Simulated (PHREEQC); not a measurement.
Copper plating or etch bath: speciation

Dissolve 0.27 mol Cu(NO3)2, 0.05 mol HCl and 0.00094 mol FeCl3 per kg of water at 39 °C. Closed to the air; pH follows from the charge balance.

Equilibrium calculation in PHREEQC: ion-association model, wateq4f.dat.

Q: Give the saturation index SI = log(IAP/K) of Hematite (Fe2O3), Tenorite (CuO), Goethite (FeOOH), before anything precipitates. Which could form?

A: Hematite +4.79; Tenorite -5.54; Goethite +1.36. Supersaturated: Hematite, Goethite. (pH 1.43.)

Caution: at this ionic strength the ion-association model is outside its range; a Pitzer model would be the better tool where its parameters exist. Away from 25 °C the constants follow the database's enthalpies or fits; those with neither stay at their 25 °C values.

A positive SI says that a solid can form, not how fast.
